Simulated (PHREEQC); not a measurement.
A solution holds 0.0038 mol/kgw H3AsO3 and 0.0034 mol/kgw H2SO4, at 25 °C. Closed to the air; pH follows from the charge balance.

Model: ion-association model, wateq4f.dat, run in PHREEQC.

```json
{
  "pH": "2.27",
  "ionic_strength": "0.00828 mol/kgw",
  "total_alkalinity": "-6.80 meq/kg"
}
```

```tsv
species	molality	activity	log γ
H+	0.00583	0.00536	-0.037
H3AsO3	0.00379	0.00380	0.001
SO4-2	0.00244	0.00168	-0.162
HSO4-	0.000961	0.000875	-0.041
H4AsO3+	1.11e-5	1.01e-5	-0.041
```

No solid was allowed to form.
